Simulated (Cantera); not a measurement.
Adiabatic ignition

An adiabatic, constant-volume homogeneous reactor starts with CH4 : C2H6 : C3H8 : O2 : N2 = 1 : 0.13 : 0.055 : 1.24 : 13 (molar parts), equivalence ratio 2.2, at 1100 K and 140000 Pa.

Computed with Cantera and GRI-Mech 3.0 (53 species, 325 reactions).

```
t (s)     T (K)  P (bar)     x CH4   x C2H6    x C3H8    x CH2O   x NO2    x H2O2
--------  -----  -------  --------  -------  --------  --------  ------  --------
9.00e-6    1100     1.40    0.0648  0.00843   0.00357  2.14e-11  <1e-12  4.91e-12
2.45e-5    1100     1.40    0.0648  0.00843   0.00357  1.64e-10  <1e-12  5.78e-11
6.65e-5    1100     1.40    0.0648  0.00843   0.00357   1.28e-9  <1e-12  5.48e-10
0.000181   1100     1.40    0.0648  0.00843   0.00357   1.05e-8  <1e-12   4.62e-9
0.000492   1100     1.40    0.0648  0.00843   0.00357   9.97e-8  <1e-12   3.81e-8
0.00134    1100     1.40    0.0648  0.00842   0.00356   1.27e-6  <1e-12   2.98e-7
0.00364    1100     1.40    0.0648  0.00840   0.00355   2.20e-5  <1e-12   1.69e-6
0.00989    1102     1.40    0.0646  0.00824   0.00346  0.000201  <1e-12   4.12e-6
0.0269     1127     1.44    0.0618  0.00664   0.00260   0.00171  <1e-12   3.93e-5
0.0732     1842     2.55   0.00209  4.17e-7  2.65e-11   4.69e-7  <1e-12  4.48e-12
0.199      1832     2.56   0.00110  9.22e-8  2.90e-12   1.55e-7  <1e-12  2.49e-12
0.541      1825     2.56  0.000229  3.61e-9    <1e-12   3.14e-8  <1e-12  1.83e-12
1.47       1823     2.56   1.18e-6   <1e-12    <1e-12   8.03e-9  <1e-12  1.77e-12
4.00       1823     2.56   1.52e-9   <1e-12    <1e-12   7.92e-9  <1e-12  1.77e-12
```
x: mole fraction; the columns are a selection and need not sum to one.

```yaml
time_of_steepest_temperature_rise: 32.4 ms
temperature at 4.00 s: 1823 K
equilibrium_temperature: 1823 K
x(CH4) at 4.00 s: 1.52e-9 (gas-phase equilibrium 1.71e-9)
x(C2H6) at 4.00 s: <1e-12 (gas-phase equilibrium <1e-12)
x(C3H8) at 4.00 s: <1e-12 (gas-phase equilibrium <1e-12)
```
